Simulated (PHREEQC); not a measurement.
Predominance of Fe at 25 °C: total Fe 4e-08 mol/kgw, Cl 0.0024, C(4) 0.0004, in an inert sodium salt; pH is set by adding NaOH or an inert acid, and the ionic strength runs from 0.0094 to 0.15 mol/kgw over the map. No CO2 enters from the air. The second axis is pe, inside the stability field of water, with full redox equilibrium; C(-4) is shut off. Solids allowed: Hematite, Siderite, Magnetite. Others were left out.  Each point names the form that holds most of the Fe.

The numbers come from PHREEQC with the ion-association model, wateq4f.dat.

Q: At pe = -6, how does the predominant form change with pH (grid from 7 to 13, step 1)?

A: Fe+2 at pH 7 to 8; Magnetite (solid) at pH 9; Hematite (solid) at pH 10 to 13.

Q: At pe = 13, how does the predominant form change with pH (grid from 1 to 7, step 1)?

A: Fe+3 at pH 1 to 2; Hematite (solid) at pH 3 to 7.

Phases and species missing from the database can't appear, and slow reactions may keep a real system off this map.  Solid Fe(OH)2 and iron metal are not in the database. Bromine and chlorine redox is not in the database.
